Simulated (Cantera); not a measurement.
A Cantera script and what it prints.

```python
import numpy as np
import cantera as ct

gas_names = """
    C CO CO2 C2 C2O C3 C3O2 C4 C5 O O2 O3 Si SiC SiC2 SiO SiO2 Si2 Si2C Si3
""".split()
cond_names = """
    C(gr) Si(cr) Si(L) SiC(b) SiO2(Lqz) SiO2(hqz) SiO2(L)
""".split()


# ... load() reads the species with a 1 bar reference pressure and builds the phases ...
atoms = {
    'Si': {'Si': 1},
    'O2': {'O': 2},
    'CO': {'C': 1, 'O': 1},
}
top_T = {'C(gr)': 4500, 'SiC(b)': 3050}  # K; cautious upper limits of use, not melting points


# ... equilibrate(T, P, feed) seeds the gas with the atoms and calls Mixture.equilibrate('TP', solver="vcs", rtol=1e-11, max_steps=5000) ...
results = []
feed = {'Si': 1, 'O2': 0.46, 'CO': 71}  # mol
for P in [10, 41, 160, 670, 2700, 11000, 45000, 180000, 740000, 3000000]:
    for T in [1348, 1398, 1448, 1498, 1548, 1598, 1648, 1698, 1748, 1798]:
        mix = equilibrate(T, P, feed)
        results.append((T, P, feed, dict(zip(mix.species_names, mix.species_moles))))

for T, P, feed, n in results:
    print(f"{T:7g} {P:10.4g}  " + (" + ".join(c for c in cond_names if n.get(c, 0) > 1e-12) or "gas only"))
```

It prints:

```
   1348         10  SiC(b)
   1398         10  SiC(b)
   1448         10  SiC(b)
   1498         10  SiC(b)
   1548         10  SiC(b)
   1598         10  SiC(b)
   1648         10  SiC(b)
   1698         10  SiC(b)
   1748         10  SiC(b)
   1798         10  gas only
   1348         41  SiC(b) + SiO2(hqz)
   1398         41  SiC(b)
   1448         41  SiC(b)
   1498         41  SiC(b)
   1548         41  SiC(b)
   1598         41  SiC(b)
   1648         41  SiC(b)
   1698         41  SiC(b)
   1748         41  SiC(b)
   1798         41  SiC(b)
   1348        160  C(gr) + SiO2(hqz)
   1398        160  SiC(b) + SiO2(hqz)
   1448        160  SiC(b)
   1498        160  SiC(b)
   1548        160  SiC(b)
   1598        160  SiC(b)
   1648        160  SiC(b)
   1698        160  SiC(b)
   1748        160  SiC(b)
   1798        160  SiC(b)
   1348        670  C(gr) + SiO2(hqz)
   1398        670  C(gr) + SiO2(hqz)
   1448        670  SiC(b) + SiO2(hqz)
   1498        670  SiC(b) + SiO2(hqz)
   1548        670  SiC(b)
   1598        670  SiC(b)
   1648        670  SiC(b)
   1698        670  SiC(b)
   1748        670  SiC(b)
   1798        670  SiC(b)
   1348       2700  C(gr) + SiO2(hqz)
   1398       2700  C(gr) + SiO2(hqz)
   1448       2700  C(gr) + SiO2(hqz)
   1498       2700  C(gr) + SiO2(hqz)
   1548       2700  SiC(b) + SiO2(hqz)
   1598       2700  SiC(b)
   1648       2700  SiC(b)
   1698       2700  SiC(b)
   1748       2700  SiC(b)
   1798       2700  SiC(b)
   1348    1.1e+04  C(gr) + SiO2(hqz)
   1398    1.1e+04  C(gr) + SiO2(hqz)
   1448    1.1e+04  C(gr) + SiO2(hqz)
   1498    1.1e+04  C(gr) + SiO2(hqz)
   1548    1.1e+04  C(gr) + SiO2(hqz)
   1598    1.1e+04  C(gr) + SiO2(hqz)
   1648    1.1e+04  SiC(b) + SiO2(hqz)
   1698    1.1e+04  SiC(b)
   1748    1.1e+04  SiC(b)
   1798    1.1e+04  SiC(b)
   1348    4.5e+04  C(gr) + SiO2(hqz)
   1398    4.5e+04  C(gr) + SiO2(hqz)
   1448    4.5e+04  C(gr) + SiO2(hqz)
   1498    4.5e+04  C(gr) + SiO2(hqz)
   1548    4.5e+04  C(gr) + SiO2(hqz)
   1598    4.5e+04  C(gr) + SiO2(hqz)
   1648    4.5e+04  C(gr) + SiO2(hqz)
   1698    4.5e+04  C(gr) + SiO2(L)
   1748    4.5e+04  SiC(b) + SiO2(L)
   1798    4.5e+04  SiC(b)
   1348    1.8e+05  C(gr) + SiO2(hqz)
   1398    1.8e+05  C(gr) + SiO2(hqz)
   1448    1.8e+05  C(gr) + SiO2(hqz)
   1498    1.8e+05  C(gr) + SiO2(hqz)
   1548    1.8e+05  C(gr) + SiO2(hqz)
   1598    1.8e+05  C(gr) + SiO2(hqz)
   1648    1.8e+05  C(gr) + SiO2(hqz)
   1698    1.8e+05  C(gr) + SiO2(L)
   1748    1.8e+05  C(gr) + SiO2(L)
   1798    1.8e+05  C(gr) + SiO2(L)
   1348    7.4e+05  C(gr) + SiO2(hqz)
   1398    7.4e+05  C(gr) + SiO2(hqz)
   1448    7.4e+05  C(gr) + SiO2(hqz)
   1498    7.4e+05  C(gr) + SiO2(hqz)
   1548    7.4e+05  C(gr) + SiO2(hqz)
   1598    7.4e+05  C(gr) + SiO2(hqz)
   1648    7.4e+05  C(gr) + SiO2(hqz)
   1698    7.4e+05  C(gr) + SiO2(L)
   1748    7.4e+05  C(gr) + SiO2(L)
   1798    7.4e+05  C(gr) + SiO2(L)
   1348      3e+06  C(gr) + SiO2(hqz)
   1398      3e+06  C(gr) + SiO2(hqz)
   1448      3e+06  C(gr) + SiO2(hqz)
   1498      3e+06  C(gr) + SiO2(hqz)
   1548      3e+06  C(gr) + SiO2(hqz)
   1598      3e+06  C(gr) + SiO2(hqz)
   1648      3e+06  C(gr) + SiO2(hqz)
   1698      3e+06  C(gr) + SiO2(L)
   1748      3e+06  C(gr) + SiO2(L)
   1798      3e+06  C(gr) + SiO2(L)
```

These are equilibrium values from Cantera (NASA tables, ideal gas, pure condensed phases), not measurements of a reactor. Mutual solubility and eutectic melting of coexisting phases are not modelled. The tables hold silica as quartz up to 1696 K and as liquid above; real silica turns to tridymite and cristobalite and melts near 1996 K.
